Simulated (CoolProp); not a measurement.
100 sccm (0 °C, 1 atm) of nitrogen bubbles through liquid acetone at 299.9 K and leaves saturated at a total pressure of 0.15 MPa (ideal gas phase). Each further row changes one setting.

Computed with CoolProp (reference Helmholtz-energy equation of state, Lemmon 2006). It is a short technical equation, of lower accuracy than the large ones.

```csv
case,vapour pressure (kPa),mole fraction of vapour,delivery (mg/min),delivery (sccm),change of delivery for a bath 1 K warmer (%)
as stated,33.1,0.221,73.4,28.3,5.6
bath temperature 304.9 K,40.8,0.272,96.8,37.4,5.8
total pressure 0.3 MPa,33.1,0.110,32.2,12.4,4.9
```
